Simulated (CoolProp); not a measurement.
A single-stage vapour-compression cycle with R1234ze(E): evaporating at 219.15 K (dew point), condensing at 269.15 K (bubble point), superheat 5 K, subcooling 2 K, compressor efficiency 0.75, no pressure losses. Each further row changes one setting.

Computed with CoolProp (reference Helmholtz-energy equation of state, Thol 2016).

```csv
case,cooling COP,pressure ratio,discharge temperature (K),refrigerating effect (kJ/kg),volumetric capacity (kJ/m³)
as stated,?,11.4,298.8,158,160
evaporating temperature 224.15 K,?,8.40,295.1,?,217
condensing temperature 264.15 K,3.09,?,292.5,164,166
subcooling 7 K,?,11.4,298.8,164,166
superheat 15 K,?,11.4,?,165,160
compressor efficiency 0.65,2.35,11.4,?,158,160
```

Problem. Fill in the missing entries.

Solution. 
- as stated, cooling COP: 2.71
- evaporating temperature 224.15 K, cooling COP: 3.16
- evaporating temperature 224.15 K, refrigerating effect (kJ/kg): 161
- condensing temperature 264.15 K, pressure ratio: 9.35
- subcooling 7 K, cooling COP: 2.83
- superheat 15 K, cooling COP: 2.72
- superheat 15 K, discharge temperature (K): 310.1
- compressor efficiency 0.65, discharge temperature (K): 308.7
